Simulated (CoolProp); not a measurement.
A single-stage vapour-compression cycle with CHF3 (R23): evaporating at 226.15 K (dew point), condensing at 282.15 K (bubble point), superheat 2 K, subcooling 8 K, compressor efficiency 0.6, no pressure losses. Each further row changes one setting.

The numbers come from the reference Helmholtz-energy equation of state, Penoncello 2003 in CoolProp.

```csv
case,cooling COP,pressure ratio,discharge temperature (K),refrigerating effect (kJ/kg),volumetric capacity (kJ/m³)
as stated,1.72,5.85,352.7,137,3110
evaporating temperature 231.15 K,1.98,?,344.0,?,?
condensing temperature 277.15 K,1.99,5.14,?,146,3300
subcooling 13 K,1.83,5.85,352.7,146,3300
superheat 12 K,?,5.85,?,146,3090
compressor efficiency 0.5,1.43,5.85,369.1,137,3110
```

Q: What belongs in the gaps?

A: 
- evaporating temperature 231.15 K, pressure ratio: 4.82
- evaporating temperature 231.15 K, refrigerating effect (kJ/kg): 138
- evaporating temperature 231.15 K, volumetric capacity (kJ/m³): 3790
- condensing temperature 277.15 K, discharge temperature (K): 342.8
- superheat 12 K, cooling COP: 1.71
- superheat 12 K, discharge temperature (K): 367.1
